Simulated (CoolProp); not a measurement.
CF3OCH3 (HFE-143m) along the isotherm 415 K: density (kg/m³) from the reference equation and from simpler models built on Tc = 377.9 K, pc = 36.45 bar, ω = 0.289; each cubic takes its own stable root.

Computed with CoolProp (reference Helmholtz-energy equation of state, Akasaka 2012).

| p (bar) | phase | reference | ideal gas | Soave-Redlich-Kwong | Peng-Robinson |
|---|---|---|---|---|---|
| 0.228 | gas | 0.6621 | 0.6610 | 0.6621 | 0.6622 |
| 0.518 | gas | 1.508 | 1.502 | 1.507 | 1.508 |
| 1.18 | gas | 3.451 | 3.421 | 3.449 | 3.453 |
| 2.68 | gas | 7.926 | 7.770 | 7.914 | 7.934 |
| 6.11 | gas | (withheld) | 17.71 | (withheld) | (withheld) |
| 13.9 | gas | 45.09 | 40.30 | 44.68 | 45.31 |
| 31.6 | gas | 124.2 | (withheld) | (withheld) | (withheld) |
| 72 | supercritical | 541.5 | 208.7 | 440.5 | (withheld) |

Question: Fill in the missing entries.

Answer: 
- 6.11, reference: 18.55
- 6.11, Soave-Redlich-Kwong: 18.49
- 6.11, Peng-Robinson: 18.60
- 31.6, ideal gas: 91.62
- 31.6, Soave-Redlich-Kwong: 120.6
- 31.6, Peng-Robinson: 124.7
- 72, Peng-Robinson: 473.7
